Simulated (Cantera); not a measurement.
What does this Cantera script print?

```python
import numpy as np
import cantera as ct

gas_names = """
    H2O2 H2 AL2O
""".split()
cond_names = """
    AL(cr) AL(L)
""".split()


# ... load() reads the species with a 1 bar reference pressure and builds the phases ...
species = {s.name: s for s in load("nasa_gas.yaml", gas_names) + load("nasa_condensed.yaml", cond_names)}
# Each term lists the table entries of one substance; the one whose range holds T is used.
reactions = {
    '4 Al + H2O2(g) = H2(g) + 2 Al2O(g)':
        [(-4, ['AL(cr)', 'AL(L)']), (-1, ['H2O2']), (1, ['H2']), (2, ['AL2O'])],
}


def pick(names, T):
    return next(species[n] for n in names if species[n].thermo.min_temp <= T <= species[n].thermo.max_temp)


results = []
for label, terms in reactions.items():
    print(label)
    print("     T/K   dH/kJ  dS/(J/K)   dG/kJ   log10 K")
    for T in [300, 850, 1000, 1150, 1300, 1450, 1600, 1750, 1900]:
        used = [(nu, pick(names, T)) for nu, names in terms]
        dH = sum(nu * s.thermo.h(T) for nu, s in used) / 1e6
        dS = sum(nu * s.thermo.s(T) for nu, s in used) / 1e3
        dG = dH - T * dS / 1e3
        logK = -dG * 1e6 / (ct.gas_constant * T * np.log(10))
        results.append((label, T, dH, dS, dG, logK, [s.name for _, s in used]))
        print(f"{T:8g} {dH:8.1f} {dS:8.1f} {dG:8.1f} {logK:8.2f}")
```

Result:

```
4 Al + H2O2(g) = H2(g) + 2 Al2O(g)
     T/K   dH/kJ  dS/(J/K)   dG/kJ   log10 K
     300   -154.1    287.6   -240.3    41.85
     850   -164.8    269.8   -394.2    24.22
    1000   -213.6    217.5   -431.1    22.52
    1150   -219.4    212.1   -463.3    21.04
    1300   -225.3    207.3   -494.8    19.88
    1450   -231.3    202.9   -525.5    18.93
    1600   -237.5    198.9   -555.7    18.14
    1750   -243.7    195.1   -585.2    17.47
    1900   -250.1    191.7   -614.2    16.89
```

Standard-state values (1 bar) from the NASA 1993 polynomials, evaluated with Cantera. Condensed species are held in their standard states even where they would react or evaporate.
